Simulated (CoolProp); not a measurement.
The fluid at 584.94 K and 10.9 MPa flows at 0.49 m/s in a round tube of 10 mm bore and 1.5 µm roughness, fully developed (64/Re and Nu = 3.66 if laminar; Colebrook and Gnielinski if turbulent). The same conditions are run with several fluids, on thermodynamics alone (safety and materials aside).

Values from CoolProp's reference Helmholtz-energy equation of state of each fluid (ethylbenzene: Zhou 2012; o-xylene: Zhou 2012; n-dodecane: Lemmon 2004; toluene: Lemmon 2006; m-xylene: Zhou 2012).

Task: Rank ethylbenzene, o-xylene, n-dodecane, toluene, m-xylene by Reynolds number, highest first.

Result: toluene (32700), m-xylene (31900), ethylbenzene (31600), o-xylene (26700), n-dodecane (19800)

| fluid | Darcy friction factor | pressure drop (Pa/m) | heat-transfer coefficient (W/(m² K)) | mass flow (kg/h) |
|---|---|---|---|---|
| ethylbenzene | 0.0236 | 169 | 1310 | 82.5 |
| o-xylene | 0.0245 | 181 | 1220 | 85.3 |
| n-dodecane | 0.0263 | 172 | 1140 | 75.4 |
| toluene | 0.0234 | 158 | 1280 | 77.7 |
| m-xylene | 0.0236 | 166 | 1280 | 81.5 |

Transport values come from each fluid's own correlations; those of ethylbenzene are estimates that may be off by 10 % or more.
